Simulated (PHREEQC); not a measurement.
PHREEQC input (ion-association model, phreeqc.dat):

```
SOLUTION 1
  temp 90
  units mmol/kgw
  pH 7 charge
  F 2.1
  K 2.1
END
```

Output (species under 1e-10 mol/kgw left out):

```
Initial solution 1.

-----------------------------Solution composition------------------------------

	Elements           Molality       Moles

	F                 2.100e-03   2.100e-03
	K                 2.100e-03   2.100e-03

----------------------------Description of solution----------------------------

                                       pH  =   6.730      Charge balance
                                       pe  =   4.000
    Specific Conductance (µS/cm,  90°C)  = 735
                        Density (g/cm³)  =   0.96541
                               Volume (L)  =   1.03596
                        Activity of water  =   1.000
                 Ionic strength (mol/kgw)  =   2.100e-03
                       Mass of water (kg)  =   1.000e+00
                 Total alkalinity (eq/kg)  =   3.203e-15
                       Temperature (°C)  =  90.00
                  Electrical balance (eq)  =  -1.260e-13
 Percent error, 100*(Cat-|An|)/(Cat+|An|)  =  -0.00
                               Iterations  =   3
                                  Total H  = 1.110124e+02
                                  Total O  = 5.550622e+01

----------------------------Distribution of species----------------------------

                                               Log       Log       Log    mole V
   Species          Molality    Activity  Molality  Activity     Gamma  cm³/mol

   OH-             2.241e-06   2.113e-06    -5.650    -5.675    -0.025     -5.18
   H+              1.967e-07   1.863e-07    -6.706    -6.730    -0.024      0.00
   H2O             5.551e+01   9.999e-01     1.744    -0.000     0.000     18.66
F             2.100e-03
   F-              2.098e-03   1.979e-03    -2.678    -2.704    -0.025     -3.27
   HF              2.026e-06   2.027e-06    -5.693    -5.693     0.000     14.03
   HF2-            1.758e-08   1.659e-08    -7.755    -7.780    -0.025     21.97
K             2.100e-03
   K+              2.100e-03   1.981e-03    -2.678    -2.703    -0.025     10.01

------------------------------Saturation indices-------------------------------

  Phase               SI** log IAP   log K(363 K,   1 atm)

  H2(g)           -21.72    -24.84   -3.12  H2
  H2O(g)           -0.16     -0.00    0.16  H2O
  O2(g)           -22.36    -25.48   -3.11  O2

**For a gas, SI = log10(fugacity). Fugacity = pressure * phi / 1 atm.
  For ideal gases, phi = 1.
```

This is a speciation only: nothing precipitates in the calculation. Constants without temperature data keep their 25 °C values here. Rows of some solids may be left out of the saturation table. The pe isn't typed and stays at its default of 4, so the indices of metals, sulfur and redox gases mean little. Solids whose constants lack an enthalpy keep their 25 °C log K in the table.
